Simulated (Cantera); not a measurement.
Cantera run:

```python
import numpy as np
import cantera as ct

gas_names = """
    C CF CF2 CF3 CF4 CH CHF3 CH2 CH2F2 CH3 CH3F CH4 C2 C2F2 C2F4 C2H C2HF C2H2,acetylene C2H2,vinylidene
    C2H3,vinyl C2H4 C2H5 C2H6 C3 C3H3,propargyl C3H4,allene C3H4,propyne C3H4,cyclo- C3H5,allyl
    C3H6,propylene C3H6,cyclo- C3H7,n-propyl C3H7,i-propyl C3H8 C4 C4H2 C4H4,1,3-cyclo- C4H6,butadiene
    C4H6,2-butyne C4H6,cyclo- C4H8,1-butene C4H8,cis2-buten C4H8,tr2-butene C4H8,isobutene C4H8,cyclo-
    C4H9,n-butyl C4H9,i-butyl C4H9,s-butyl C4H9,t-butyl C4H10,isobutane C4H10,n-butane C5 C5H6,1,3cyclo-
    C5H8,cyclo- C5H10,1-pentene C5H10,cyclo- C5H11,pentyl C5H11,t-pentyl C5H12,n-pentane C5H12,i-pentane
    CH3C(CH3)2CH3 C6H2 C6H5,phenyl C6H6 C6H10,cyclo- C6H12,1-hexene C6H12,cyclo- C6H13,n-hexyl
    C7H7,benzyl C7H8 C7H14,1-heptene C7H15,n-heptyl C7H16,n-heptane C8H8,styrene C8H10,ethylbenz
    C8H16,1-octene C8H17,n-octyl C8H18,isooctane C8H18,n-octane C9H19,n-nonyl C10H8,naphthale
    C10H21,n-decyl C12H9,o-bipheny C12H10,bipheny F F2 H HF H2 H2F2 H3F3 H4F4 H5F5 H6F6 H7F7
""".split()
cond_names = """
    C(gr) C6H6(L) C7H8(L) C8H18(L),n-octa
""".split()


def load(file, names, dense=False):
    # The tables refer to 1 bar. Condensed volumes are neglected.
    table = {s.name: s for s in ct.Species.list_from_file(file)}
    out = []
    for n in names:
        d = dict(table[n].input_data)
        d["thermo"] = dict(d["thermo"], **{"reference-pressure": 1e5})
        if dense:
            d["equation-of-state"] = {"model": "constant-volume", "density": "1e6 g/cm^3"}
        out.append(ct.Species.from_dict(d))
    return out


gas = ct.Solution(thermo="ideal-gas", species=load("nasa_gas.yaml", gas_names))
cond = {s.name: ct.Solution(thermo="fixed-stoichiometry", species=[s], name=s.name)
        for s in load("nasa_condensed.yaml", cond_names, dense=True)}
atoms = {
    'CH3F': {'C': 1, 'H': 3, 'F': 1},
    'CH4': {'C': 1, 'H': 4},
    'F2': {'F': 2},
}
top_T = {'C(gr)': 4500}  # K; cautious upper limits of use, not melting points


def equilibrate(T, P, feed):
    n = {}
    for name, mol in feed.items():
        for a, k in atoms[name].items():
            n[a] = n.get(a, 0.0) + k * mol
    gas.TPX = T, P, n
    mass = sum(n.values()) * gas.mean_molecular_weight
    gas.equilibrate("TP")
    valid = [c for c in cond.values() if c.min_temp <= T <= top_T.get(c.name, c.max_temp)]
    mix = ct.Mixture([(gas, mass / gas.mean_molecular_weight)] + [(c, 0.0) for c in valid])
    mix.T, mix.P = T, P
    mix.equilibrate("TP", solver="vcs", rtol=1e-11, max_steps=5000)
    return mix


results = []
feed = {'CH3F': 1, 'CH4': 0.56, 'F2': 2.7}  # mol
P = 370  # Pa
for T in [2773, 2798, 2823, 2848, 2873, 2898, 2923, 2948]:
    mix = equilibrate(T, P, feed)
    results.append((T, P, feed, dict(zip(mix.species_names, mix.species_moles))))
    x = sorted(zip(gas.X, gas.species_names), reverse=True)
    print(f"T = {T:g} K  P = {P:g} Pa  gas = {mix.phase_moles(0):.4g} mol")
    print("   x: " + "  ".join(f"{s} {v:.3e}" for v, s in x if v > 1e-05))
    print("   condensed (mol): " + ("  ".join(f"{mix.phase(i).name} {mix.phase_moles(i):.4g}"
          for i in range(1, mix.n_phases) if mix.phase_moles(i) > 1e-12) or "none"))
```

Result:

```
T = 2773 K  P = 370 Pa  gas = 6.604 mol
   x: HF 7.678e-01  F 1.836e-01  H 2.478e-02  CF 1.271e-02  C3 6.102e-03  CF2 2.519e-03  C 1.322e-03  C2 5.926e-04  H2 4.110e-04  C2H 9.100e-05  C5 5.307e-05  C2H2,acetylene 1.252e-05  C4 1.026e-05
   condensed (mol): C(gr) 1.318
T = 2798 K  P = 370 Pa  gas = 6.663 mol
   x: HF 7.551e-01  F 1.871e-01  H 3.011e-02  CF 1.377e-02  C3 8.327e-03  CF2 2.269e-03  C 1.742e-03  C2 8.127e-04  H2 5.082e-04  C2H 1.255e-04  C5 7.907e-05  C2H2,acetylene 1.684e-05  C4 1.519e-05  C2HF 1.016e-05
   condensed (mol): C(gr) 1.259
T = 2823 K  P = 370 Pa  gas = 6.736 mol
   x: HF 7.402e-01  F 1.909e-01  H 3.626e-02  CF 1.492e-02  C3 1.130e-02  C 2.285e-03  CF2 2.055e-03  C2 1.108e-03  H2 6.190e-04  C2H 1.711e-04  C5 1.170e-04  C4 2.235e-05  C2H2,acetylene 2.229e-05  C2HF 1.157e-05
   condensed (mol): C(gr) 1.18
T = 2848 K  P = 370 Pa  gas = 6.825 mol
   x: HF 7.227e-01  F 1.951e-01  H 4.327e-02  CF 1.616e-02  C3 1.525e-02  C 2.984e-03  CF2 1.871e-03  C2 1.503e-03  H2 7.423e-04  C2H 2.307e-04  C5 1.718e-04  C4 3.265e-05  C2H2,acetylene 2.899e-05  C2HF 1.310e-05
   condensed (mol): C(gr) 1.073
T = 2873 K  P = 370 Pa  gas = 6.936 mol
   x: HF 7.022e-01  F 1.996e-01  H 5.113e-02  C3 2.046e-02  CF 1.751e-02  C 3.877e-03  C2 2.027e-03  CF2 1.710e-03  H2 8.757e-04  C2H 3.073e-04  C5 2.506e-04  C4 4.738e-05  C2H2,acetylene 3.706e-05  C2HF 1.472e-05
   condensed (mol): C(gr) 0.9308
T = 2898 K  P = 370 Pa  gas = 7.074 mol
   x: HF 6.784e-01  F 2.043e-01  H 5.983e-02  C3 2.732e-02  CF 1.897e-02  C 5.014e-03  C2 2.719e-03  CF2 1.569e-03  H2 1.016e-03  C2H 4.044e-04  C5 3.631e-04  C4 6.831e-05  C2H2,acetylene 4.650e-05  C2HF 1.641e-05
   condensed (mol): C(gr) 0.7397
T = 2923 K  P = 370 Pa  gas = 7.245 mol
   x: HF 6.510e-01  F 2.090e-01  H 6.931e-02  C3 3.628e-02  CF 2.051e-02  C 6.457e-03  C2 3.630e-03  CF2 1.442e-03  H2 1.158e-03  C2H 5.258e-04  C5 5.227e-04  C4 9.785e-05  C2H2,acetylene 5.726e-05  C2HF 1.812e-05
   condensed (mol): C(gr) 0.4824
T = 2948 K  P = 370 Pa  gas = 7.46 mol
   x: HF 6.195e-01  F 2.136e-01  H 7.943e-02  C3 4.795e-02  CF 2.213e-02  C 8.279e-03  C2 4.821e-03  CF2 1.324e-03  H2 1.296e-03  C5 7.476e-04  C2H 6.750e-04  C4 1.393e-04  C2H2,acetylene 6.913e-05  C2HF 1.979e-05
   condensed (mol): C(gr) 0.1346
```

These are equilibrium values from Cantera (NASA tables, ideal gas, pure condensed phases), not measurements of a reactor.
